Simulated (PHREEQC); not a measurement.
PHREEQC input (ion-association model, wateq4f.dat):

```
SOLUTION 1
  temp 94
  units mol/kgw
  pH 7 charge
  S(6) 0.303046
  Cu(2) 4.6e-05
  Ni 0.29
END
```

Output:

```
Initial solution 1.

-----------------------------Solution composition------------------------------

	Elements           Molality       Moles

	Cu(2)             4.600e-05   4.600e-05
	Ni                2.900e-01   2.900e-01
	S(6)              3.030e-01   3.030e-01

----------------------------Description of solution----------------------------

                                       pH  =   2.878      Charge balance
                                       pe  =   4.000
                        Activity of water  =   0.993
                 Ionic strength (mol/kgw)  =   4.976e-01
                       Mass of water (kg)  =   1.000e+00
                 Total alkalinity (eq/kg)  =  -2.600e-02
                       Temperature (°C)  =  94.00
                  Electrical balance (eq)  =  -1.533e-11
 Percent error, 100*(Cat-|An|)/(Cat+|An|)  =  -0.00
                               Iterations  =  11
                                  Total H  = 1.110384e+02
                                  Total O  = 5.671840e+01

----------------------------Distribution of species----------------------------

                                               Log       Log       Log    mole V
   Species          Molality    Activity  Molality  Activity     Gamma  cm³/mol

   H+              1.795e-03   1.325e-03    -2.746    -2.878    -0.132      0.00
   OH-             5.476e-10   3.252e-10    -9.262    -9.488    -0.226     (0)
   H2O             5.551e+01   9.927e-01     1.744    -0.003     0.000     18.72
Cu(2)         4.600e-05
   CuSO4           2.379e-05   2.667e-05    -4.624    -4.574     0.050     (0)
   Cu+2            2.221e-05   4.614e-06    -4.653    -5.336    -0.683     (0)
   CuOH+           5.638e-11   3.457e-11   -10.249   -10.461    -0.212     (0)
   Cu2(OH)2+2      5.746e-13   1.363e-13   -12.241   -12.866    -0.625     (0)
   Cu(OH)2         4.825e-14   5.410e-14   -13.317   -13.267     0.050     (0)
   Cu(OH)3-        3.500e-24   2.442e-24   -23.456   -23.612    -0.156     (0)
   Cu(OH)4-2       1.539e-33   3.651e-34   -32.813   -33.438    -0.625     (0)
H(0)          1.269e-17
   H2              6.345e-18   7.115e-18   -17.198   -17.148     0.050     (0)
Ni            2.900e-01
   NiSO4           1.628e-01   1.825e-01    -0.788    -0.739     0.050     (0)
   Ni+2            1.267e-01   3.006e-02    -0.897    -1.522    -0.625     (0)
   Ni(SO4)2-2      4.907e-04   1.164e-04    -3.309    -3.934    -0.625     (0)
   NiOH+           2.289e-07   1.598e-07    -6.640    -6.797    -0.156     (0)
   Ni(OH)2         1.504e-15   1.687e-15   -14.823   -14.773     0.050     (0)
   Ni(OH)3-        1.811e-23   1.264e-23   -22.742   -22.898    -0.156     (0)
O(0)          0.000e+00
   O2              0.000e+00   0.000e+00   -40.057   -40.008     0.050     (0)
S(6)          3.030e-01
   NiSO4           1.628e-01   1.825e-01    -0.788    -0.739     0.050     (0)
   SO4-2           1.151e-01   1.923e-02    -0.939    -1.716    -0.777     (0)
   HSO4-           2.421e-02   1.527e-02    -1.616    -1.816    -0.200     (0)
   Ni(SO4)2-2      4.907e-04   1.164e-04    -3.309    -3.934    -0.625     (0)
   CuSO4           2.379e-05   2.667e-05    -4.624    -4.574     0.050     (0)

------------------------------Saturation indices-------------------------------

  Phase               SI** log IAP   log K(367 K,   1 atm)

  Antlerite       -14.52     -6.23    8.29  Cu3(OH)4SO4
  Brochantite     -21.15     -5.81   15.34  Cu4(OH)6SO4
  Bunsenite        -4.92      4.23    9.15  NiO
  Chalcanthite     -4.63     -7.07   -2.44  CuSO4:5H2O
  Cu(OH)2          -6.13      0.41    6.54  Cu(OH)2
  CuOCuSO4        -13.26     -6.64    6.63  CuO:CuSO4
  CuSO4            -7.56     -7.05    0.51  CuSO4
  H2(g)           -13.76    -17.15   -3.39  H2
  H2O(g)           -0.06     -0.00    0.06  H2O
  Langite         -17.15     -5.82   11.33  Cu4(OH)6SO4:H2O
  Morenosite       -1.31     -3.26   -1.96  NiSO4:7H2O
  Ni(OH)2         -10.77      4.23   14.99  Ni(OH)2
  Ni4(OH)6SO4     -22.56      9.44   32.00  Ni4(OH)6SO4
  O2(g)           -36.89    -40.01   -3.11  O2
  Retgersite       -1.37     -3.26   -1.89  NiSO4:6H2O
  Tenorite         -5.10      0.42    5.52  CuO

**For a gas, SI = log10(fugacity). Fugacity = pressure * phi / 1 atm.
  For ideal gases, phi = 1.
```

This is a speciation only: nothing precipitates in the calculation. At this temperature some constants are extrapolated from 25 °C, and those without enthalpy data are left unchanged. Rows of some solids may be left out of the saturation table. The pe isn't typed and stays at its default of 4, so the indices of metals, sulfur and redox gases mean little. Solids whose constants lack an enthalpy keep their 25 °C log K in the table.
